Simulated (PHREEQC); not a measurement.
PHREEQC input (ion-association model, wateq4f.dat):

```
SOLUTION_MASTER_SPECIES
  An  An-  0  An  62.0  # stands for a non-complexing anion
SOLUTION_SPECIES
  An- = An-
    -log_k 0
    -gamma 3.0 0
PHASES
  Fix_H+
    H+ = H+
    -log_k 0
SOLUTION 1
  temp 25
  units mmol/kgw
  pH 7 charge
  Cl 0.566
  Cd 0.023
  Zn 0.26
  Na 50
  An 50
END
SELECTED_OUTPUT 1
  -reset false
  -pH true
  -pe true
  -ionic_strength true
  -water true
  -totals Cd Cl Na Zn
  -molalities Hfo_wOH Hfo_wOH2+ Hfo_wO- Hfo_sOH Hfo_sOH2+ Hfo_sO- Hfo_sOCd+ Hfo_wOCd+ Hfo_sOZn+ Hfo_wOZn+
  -saturation_indices Zn(OH)2-e Zn5(OH)8Cl2 Cd(OH)2 CdOHCl Halite
USER_PUNCH 1
  -headings sigma psi
  10 PUNCH EDL("sigma", "Hfo"), EDL("psi", "Hfo")
PRINT
  -reset false
USE solution 1
SURFACE 1
  Hfo_wOH 0.00132584 600 0.59
  Hfo_sOH 3.31461e-05
EQUILIBRIUM_PHASES 1
  Fix_H+ -4 HAn 10
    -force_equality true
  O2(g) -0.68 10
END
# ... the last block is repeated for the other 12 points of pH, with NaOH or the acid as the point needs
```

Selected output (columns that matter, 13 of 13 rows; pH added in front):

```
pH	mu	Cd	Cl	Na	Zn	m_Hfo_wOH	m_Hfo_wOH2+	si_Zn(OH)2-e	si_Zn5(OH)8Cl2	si_Cd(OH)2	si_CdOHCl	si_Halite	sigma	psi
4	0.051505	2.2996e-05	0.000566	0.05	0.00025983	0.00026717	0.0010571	-7.407	-32.711	-10.646	-7.8541	-6.3071	0.29493	0.15929
4.67	0.051268	2.2938e-05	0.000566	0.05	0.00025741	0.00052454	0.00079324	-6.0706	-27.369	-9.3066	-7.1844	-6.3068	0.21972	0.14436
5.33	0.051068	2.2542e-05	0.000566	0.05	0.00024146	0.00075707	0.00054307	-4.778	-22.225	-7.9937	-6.5314	-6.3065	0.14829	0.12448
6	0.05087	2.1923e-05	0.000566	0.05	0.00021157	0.00090734	0.00034528	-3.4952	-17.151	-6.6653	-5.8729	-6.3062	0.092857	0.10113
6.67	0.050592	1.9429e-05	0.000566	0.050081	0.00011575	0.00092333	0.00017737	-2.4176	-13.102	-5.3772	-5.2545	-6.3051	0.058632	0.079061
7.33	0.050531	9.6431e-06	0.000566	0.050368	2.2863e-05	0.00083078	8.0072e-05	-1.8076	-11.372	-4.3617	-4.8987	-6.3023	0.036276	0.057737
8	0.050542	1.2351e-06	0.00056599	0.050504	2.1089e-06	0.00075904	4.8607e-05	-1.5465	-11.406	-3.916	-5.1229	-6.301	0.015454	0.028606
8.67	0.050576	8.2928e-08	0.00056599	0.05058	3.0758e-07	0.00071353	3.5665e-05	-1.4083	-12.055	-3.7576	-5.6344	-6.3003	-0.0023977	-0.004663
9.33	0.05063	5.9486e-09	0.00056599	0.050669	2.2991e-07	0.00066377	2.6137e-05	-1.2732	-12.7	-3.6211	-6.1579	-6.2996	-0.021074	-0.037579
10	0.050775	6.5205e-10	0.00056599	0.050861	3.4421e-07	0.00058738	1.6743e-05	-1.0799	-13.074	-3.4276	-6.6345	-6.2982	-0.047082	-0.068912
10.67	0.051298	2.7037e-10	0.00056599	0.051453	7.817e-07	0.00046694	8.3059e-06	-0.7763	-12.896	-3.1233	-7.0006	-6.2938	-0.084753	-0.096432
11.33	0.05346	5.2172e-10	0.00056599	0.053705	3.7035e-06	0.00030458	2.7521e-06	-0.3021	-11.848	-2.6447	-7.1835	-6.278	-0.13364	-0.11807
12	0.063558	2.4713e-09	0.00056599	0.063916	4.8303e-05	0.00015329	5.5477e-07	0.3008	-10.186	-1.9693	-7.1843	-6.2141	-0.20039	-0.1342
```

Along this series the solution becomes supersaturated in solids that the run did not let form, among them Zn(OH)2-e.
